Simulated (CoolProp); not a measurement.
A single-stage vapour-compression cycle with the fluid: evaporating at 251.15 K (dew point), condensing at 296.15 K (bubble point), superheat 10 K, subcooling 0 K, compressor efficiency 0.75, no pressure losses. The same conditions are run with several fluids, on thermodynamics alone (safety and materials aside).

The numbers come from the reference Helmholtz-energy equation of state of each fluid (R227EA: Lemmon 2016; R1234ze(E): Thol 2016; 1-butene: Lemmon 2005; R1132(E): Akasaka 2024; R142b: Lemmon 2006; sulfur hexafluoride: Guder 2009) in CoolProp.

```json
[
 {"fluid": "R227EA", "cooling COP": "3.22", "pressure ratio": "5.42", "discharge temperature (K)": "304.0", "refrigerating effect (kJ/kg)": "91.3", "volumetric capacity (kJ/m³)": "(withheld)"},
 {"fluid": "R1234ze(E)", "cooling COP": "3.40", "pressure ratio": "5.29", "discharge temperature (K)": "317.3", "refrigerating effect (kJ/kg)": "146", "volumetric capacity (kJ/m³)": "703"},
 {"fluid": "1-butene", "cooling COP": "(withheld)", "pressure ratio": "5.32", "discharge temperature (K)": "(withheld)", "refrigerating effect (kJ/kg)": "322", "volumetric capacity (kJ/m³)": "447"},
 {"fluid": "R1132(E)", "cooling COP": "3.27", "pressure ratio": "4.08", "discharge temperature (K)": "339.9", "refrigerating effect (kJ/kg)": "208", "volumetric capacity (kJ/m³)": "2550"},
 {"fluid": "R142b", "cooling COP": "3.54", "pressure ratio": "5.45", "discharge temperature (K)": "328.0", "refrigerating effect (kJ/kg)": "182", "volumetric capacity (kJ/m³)": "502"},
 {"fluid": "sulfur hexafluoride", "cooling COP": "2.68", "pressure ratio": "3.49", "discharge temperature (K)": "311.1", "refrigerating effect (kJ/kg)": "57.2", "volumetric capacity (kJ/m³)": "2840"}
]
```

Question: Some entries are withheld; supply them.

Answer: 
- R227EA, volumetric capacity (kJ/m³): 584
- 1-butene, cooling COP: 3.55
- 1-butene, discharge temperature (K): 325.7
